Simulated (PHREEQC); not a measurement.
Part of a PHREEQC output (ion-association model, phreeqc.dat) (species under 1e-09 mol/kgw left out):

```
Initial solution 1.

-----------------------------Solution composition------------------------------

	Elements           Molality       Moles

	F                 1.690e-02   1.690e-02
	N(-3)             4.400e-03   4.400e-03
	Si                2.200e-03   2.200e-03

----------------------------Description of solution----------------------------

                                       pH  =   2.898      Charge balance
                                       pe  =   4.000
    Specific Conductance (µS/cm,  25°C)  = 834
                        Density (g/cm³)  =   0.99731
                               Volume (L)  =   1.00317
                        Activity of water  =   1.000
                 Ionic strength (mol/kgw)  =   7.912e-03
                       Mass of water (kg)  =   1.000e+00
                 Total alkalinity (eq/kg)  =  -1.250e-02
                       Temperature (°C)  =  25.00
                  Electrical balance (eq)  =  -2.683e-13
 Percent error, 100*(Cat-|An|)/(Cat+|An|)  =  -0.00
                               Iterations  =   7
                                  Total H  = 1.110342e+02
                                  Total O  = 5.550647e+01

----------------------------Distribution of species----------------------------

                                               Log       Log       Log    mole V
   Species          Molality    Activity  Molality  Activity     Gamma  cm³/mol

   H+              1.375e-03   1.266e-03    -2.862    -2.898    -0.036      0.00
   H2O             5.551e+01   9.998e-01     1.744    -0.000     0.000     18.07
F             1.690e-02
   HF              2.561e-03   2.565e-03    -2.592    -2.591     0.001     12.50
   SiF6-2          2.137e-03   1.484e-03    -2.670    -2.828    -0.158     42.79
   F-              1.486e-03   1.351e-03    -2.828    -2.869    -0.041     -1.26
   HF2-            1.460e-05   1.330e-05    -4.836    -4.876    -0.040     22.11
N(-3)         4.400e-03
   NH4+            4.400e-03   3.992e-03    -2.357    -2.399    -0.042     18.01
   NH3             1.794e-09   1.797e-09    -8.746    -8.745     0.001     24.42
Si            2.200e-03
   SiF6-2          2.137e-03   1.484e-03    -2.670    -2.828    -0.158     42.79
   H4SiO4          6.258e-05   6.269e-05    -4.204    -4.203     0.001     52.08

------------------------------Saturation indices-------------------------------

  Phase               SI** log IAP   log K(298 K,   1 atm)

  Chalcedony       -0.65     -4.20   -3.55  SiO2
  H2(g)           -13.84    -16.95   -3.10  H2
  H2O(g)           -1.50     -0.00    1.50  H2O
  NH3(g)          -10.54     -8.75    1.80  NH3
  O2(g)           -55.60    -58.49   -2.89  O2
  Quartz           -0.22     -4.20   -3.98  SiO2
  SiO2(a)          -1.49     -4.20   -2.71  SiO2

**For a gas, SI = log10(fugacity). Fugacity = pressure * phi / 1 atm.
  For ideal gases, phi = 1.
```

Question: What share of the F does its main species hold, and what mean charge does dissolved F carry?

Answer: SiF6-2 holds 76 % of the F; over all its species the charge per F is -0.34.

Precipitation was switched off in this run. SiF6-2 is the database's only silicon fluoride. Rows of some solids may be left out of the saturation table. The pe isn't typed and stays at its default of 4, so the indices of metals, sulfur and redox gases mean little. The printed conductance leaves out ions that have no diffusion coefficient in the database.
